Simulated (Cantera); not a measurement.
An adiabatic, constant-pressure homogeneous reactor starts with 2.66 % C₂H₄, 20.5 % O₂, 76.9 % N₂, at 1248 K and 7500 Torr.

Detailed kinetics in Cantera: GRI-Mech 3.0 (53 species, 325 reactions). GRI-Mech 3.0 was tuned for natural gas; its chemistry of ethylene as a main component is partial and can be far from experiment.

### Question
Predict: time of steepest temperature rise; temperature at 2.00 s; equilibrium temperature; x(O₂) at 2.00 s; x(NO₂) at 2.00 s; x(CO) at 2.00 s; x(OH) at 2.00 s; x(CO₂) at 2.00 s.

### Answer
```json
{
  "time_of_steepest_temperature_rise": "0.333 ms",
  "temperature at 2.00 s": "2157 K",
  "equilibrium_temperature": "2157 K",
  "x(O₂) at 2.00 s": "0.120 (gas-phase equilibrium 0.120)",
  "x(NO₂) at 2.00 s": "2.76e-5 (gas-phase equilibrium 2.76e-5)",
  "x(CO) at 2.00 s": "0.000217 (gas-phase equilibrium 0.000217)",
  "x(OH) at 2.00 s": "0.00148 (gas-phase equilibrium 0.00148)",
  "x(CO₂) at 2.00 s": "0.0530 (gas-phase equilibrium 0.0530)"
}
```
